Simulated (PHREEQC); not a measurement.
PHREEQC input (ion-association model, wateq4f.dat):

```
SOLUTION 1
  temp 30
  units mol/kgw
  pH 7 charge
  Se(6) 0.00069
  Cl 0.016
  Na 0.016
END
```

Output:

```
Initial solution 1.

-----------------------------Solution composition------------------------------

	Elements           Molality       Moles

	Cl                1.600e-02   1.600e-02
	Na                1.600e-02   1.600e-02
	Se(6)             6.900e-04   6.900e-04

----------------------------Description of solution----------------------------

                                       pH  =   2.918      Charge balance
                                       pe  =   4.000
                        Activity of water  =   0.999
                 Ionic strength (mol/kgw)  =   1.801e-02
                       Mass of water (kg)  =   1.000e+00
                 Total alkalinity (eq/kg)  =  -1.380e-03
                       Temperature (°C)  =  30.00
                  Electrical balance (eq)  =   3.932e-12
 Percent error, 100*(Cat-|An|)/(Cat+|An|)  =   0.00
                               Iterations  =   5
                                  Total H  = 1.110138e+02
                                  Total O  = 5.550898e+01

----------------------------Distribution of species----------------------------

                                               Log       Log       Log    mole V
   Species          Molality    Activity  Molality  Activity     Gamma  cm³/mol

   H+              1.352e-03   1.207e-03    -2.869    -2.918    -0.049      0.00
   OH-             1.376e-11   1.199e-11   -10.862   -10.921    -0.060     (0)
   H2O             5.551e+01   9.994e-01     1.744    -0.000     0.000     18.09
Cl            1.600e-02
   Cl-             1.600e-02   1.395e-02    -1.796    -1.855    -0.060     (0)
H(0)          1.955e-17
   H2              9.774e-18   9.814e-18   -17.010   -17.008     0.002     (0)
Na            1.600e-02
   Na+             1.600e-02   1.402e-02    -1.796    -1.853    -0.057     (0)
O(0)          0.000e+00
   O2              0.000e+00   0.000e+00   -56.779   -56.777     0.002     (0)
Se(6)         6.900e-04
   SeO4-2          6.620e-04   3.876e-04    -3.179    -3.412    -0.232     (0)
   HSeO4-          2.802e-05   2.451e-05    -4.553    -4.611    -0.058     (0)

------------------------------Saturation indices-------------------------------

  Phase               SI** log IAP   log K(303 K,   1 atm)

  H2(g)           -13.84    -17.01   -3.17  H2
  H2O(g)           -1.38     -0.00    1.38  H2O
  Halite           -5.30     -3.71    1.59  NaCl
  O2(g)           -53.85    -56.78   -2.93  O2

**For a gas, SI = log10(fugacity). Fugacity = pressure * phi / 1 atm.
  For ideal gases, phi = 1.
```

This is a speciation only: nothing precipitates in the calculation. Rows of some solids may be left out of the saturation table. The pe isn't typed and stays at its default of 4, so the indices of metals, sulfur and redox gases mean little.
